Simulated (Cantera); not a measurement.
Predominance diagram of Ti at 625 K against the partial pressures of N₂ and Cl₂ (log10, bar). Standard-state values (1 bar) from the NASA 1993 polynomials, evaluated with Cantera. Candidates: Ti(α), TiCl₂(s), TiCl₃(s), TiCl₄(l), TiN(s). Only these pure phases compete in this equilibrium. The tables' values for TiCl₂ are old estimates. TiN: taken at fixed stoichiometry. Not in the tables: Ti₂N.

Problem. Which phase is stable at these pairs, and which metal-bearing vapour leads over it? (-12.3, -18.5); (-1.7, -68); (-23, -43.3); (-15, -43.3); (-1.7, -18.5); (1, -37.1); (-7, -43.3)

Solution. 
```
log p(N₂)  log p(Cl₂)     phase  chief vapour  log p (bar)
---------  ----------  --------  ------------  -----------
-12.3           -18.5  TiCl₃(s)         TiCl₄         -0.6
-1.7              -68    TiN(s)            Ti        -54.2
-23             -43.3    TiN(s)         TiCl₂        -33.9
-15             -43.3    TiN(s)         TiCl₂        -37.9
-1.7            -18.5    TiN(s)         TiCl₄         -1.9
1               -37.1    TiN(s)         TiCl₃        -36.8
-7              -43.3    TiN(s)         TiCl₂        -41.9
```
